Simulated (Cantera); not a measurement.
Feed: 1 mol CHF₃, 1.2 mol H₂, at 1600 °C and 10.0 mbar.

These are equilibrium values from Cantera (NASA tables, ideal gas, pure condensed phases), not measurements of a reactor. Candidate condensed phases: C, C₆H₆, C₇H₈, C₈H₁₈; 95 gas species. Rates play no part.

Base state: HF 0.937, H₂ 0.0616, H 0.00160, C₂H₂ (acetylene) 1.93e-5 (mole fractions); condensed: C(graphite).

### Question
What changes in the equilibrium state with this change: pressure from 10.0 mbar to 60.0 Pa?

### Answer
```
species            before    after
----------------  -------  -------
HF                  0.937    0.934
H₂                 0.0616   0.0591
H                 0.00160  0.00641
F                 5.78e-6  2.41e-5
C₂H₂ (acetylene)  1.93e-5  1.85e-5
C(graphite), mol    1.000    1.000
```
